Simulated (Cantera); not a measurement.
Input: 1 mol Si, a varied amount of CO2, 5.5 mol N2, at 0.375 Torr.

These are equilibrium values from Cantera (NASA tables, ideal gas, pure condensed phases), not measurements of a reactor. Candidate condensed phases: C, Si, SiC, SiO2, Si2N2O, Si3N4; 34 gas species. N2 is the only nitrogen source here; it is nearly inert below about 1500 K, so the nitride shown seldom forms there in practice. Mutual solubility and eutectic melting of coexisting phases are not modelled. The tables hold silica as quartz up to 1696 K and as liquid above; real silica turns to tridymite and cristobalite and melts near 1996 K. Equilibrium is a limit: real reactors are often held back by kinetics, nucleation or transport.

Question: What condenses at these points (T in K, n(CO2) in mol): (1050, 1.1); (1150, 0.24); (1850, 0.24); (1950, 0.42); (1850, 0.33); (1550, 0.51); (1550, 0.6); (1550, 1.1)?

Answer: 
```
T (K)  n(CO2) in mol    condensed phases  Si condensed (%)
-----  -------------  ------------------  ----------------
1050             1.1   C + SiO2 + Si2N2O             100.0
1150            0.24  C + Si2N2O + Si3N4             100.0
1850            0.24            Si + SiC              49.5
1950            0.42                 SiC              15.9
1850            0.33            Si + SiC              33.5
1550            0.51        SiC + Si2N2O              89.6
1550             0.6              Si2N2O              80.0
1550             1.1                SiO2              10.0
```
